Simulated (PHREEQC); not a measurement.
PHREEQC input (Pitzer model, pitzer.dat):

```
SOLUTION 1
  temp 25
  units mol/kgw
  pH 7 charge
  K 8.65
  S(6) 0.15
  Br 0.75
END
```

Output:

```
Initial solution 1.

-----------------------------Solution composition------------------------------

	Elements           Molality       Moles

	Br                7.500e-01   7.500e-01
	K                 8.650e+00   8.650e+00
	S(6)              1.500e-01   1.500e-01

----------------------------Description of solution----------------------------

                                       pH  =  16.165      Charge balance
                                       pe  =   4.000
    Specific Conductance (µS/cm,  25°C)  = 554544
                        Density (g/cm³)  =   1.27937
                               Volume (L)  =   1.20512
                        Activity of water  =   0.561
                 Ionic strength (mol/kgw)  =   8.800e+00
                       Mass of water (kg)  =   1.000e+00
                 Total alkalinity (eq/kg)  =   7.600e+00
                       Temperature (°C)  =  25.00
                  Electrical balance (eq)  =   5.361e-11
 Percent error, 100*(Cat-|An|)/(Cat+|An|)  =   0.00
                               Iterations  =  19
                         Gamma iterations  =   6
                      Osmotic coefficient  =   1.86996
                         Density of water  =   0.99704
                                  Total H  = 1.186124e+02
                                  Total O  = 6.370622e+01

----------------------------Distribution of species----------------------------

                                                    MacInnes  MacInnes
                                MacInnes       Log       Log       Log    mole V
   Species          Molality    Activity  Molality  Activity     Gamma  cm³/mol

   OH-             7.600e+00   8.296e+01     0.881     1.919     1.038      8.25
   H+              3.632e-16   6.846e-17   -15.440   -16.165    -0.725      0.00
   H2O             5.551e+01   5.612e-01     1.744    -0.251     0.000     18.07
Br            7.500e-01
   Br-             7.500e-01   2.601e-01    -0.125    -0.585    -0.460     26.29
K             8.650e+00
   K+              8.650e+00   1.054e+01     0.937     1.023     0.086     13.34
S(6)          1.500e-01
   SO4-2           1.500e-01   4.705e-04    -0.824    -3.327    -2.504     28.83
   HSO4-           3.527e-18   3.069e-18   -17.453   -17.513    -0.061     42.29

------------------------------Saturation indices-------------------------------

  Phase               SI** log IAP   log K(298 K,   1 atm)

  Arcanite          0.60     -1.28   -1.88  K2SO4
  H2O(g)           -1.75     -0.25    1.50  H2O
  Misenite       -101.29   -112.10  -10.81  K8H6(SO4)7

**For a gas, SI = log10(fugacity). Fugacity = pressure * phi / 1 atm.
  For ideal gases, phi = 1.
```

Precipitation was switched off in this run. Saturation is exceeded, for instance for Arcanite; the values hold only as long as no solid forms. Complexes and solids missing from the database can't appear. In brines, pH and single-ion activities rest on the MacInnes convention. Rows of some solids may be left out of the saturation table. The pe isn't typed and stays at its default of 4, so the indices of metals, sulfur and redox gases mean little.
